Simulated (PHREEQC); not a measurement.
Dissolve 2.2 mmol/kgw MgCl2, 9.6 mmol/kgw Na2SO4 and 0.0021 mmol/kgw H4SiO4 at 25 °C. It is in equilibrium with CO2 at log p = -2 (atm). Otherwise closed; pH follows from the charge balance.

Equilibrium calculation in PHREEQC: ion-association model, wateq4f.dat.

```tsv
quantity	before	after
pH	4.98	4.91
ionic strength (mol/kgw)	0.0314	0.00661
Mg+2 (mol/kgw)	0.00142	0.00220
CO2 (mol/kgw)	0.000338	0.000340
HCO3- (mol/kgw)	1.70e-5	1.32e-5
MgHCO3+ (mol/kgw)	1.53e-7	2.45e-7
SI of Magnesite (MgCO3)	-5.27	-5.11
SI of Brucite (Mg(OH)2)	-10.00	-9.83
```

**Question.** Name the change that produced these shifts.
(A) Na2SO4 from 0.0096 to 0.0048 mol/kgw
(B) diluted 10-fold with water
(C) diluted 2-fold with water
(D) 0.0001 mol/kgw HNO3 added
(E) Na2SO4 left out

**Answer.** E, Na2SO4 left out

Precipitation was switched off in this run.
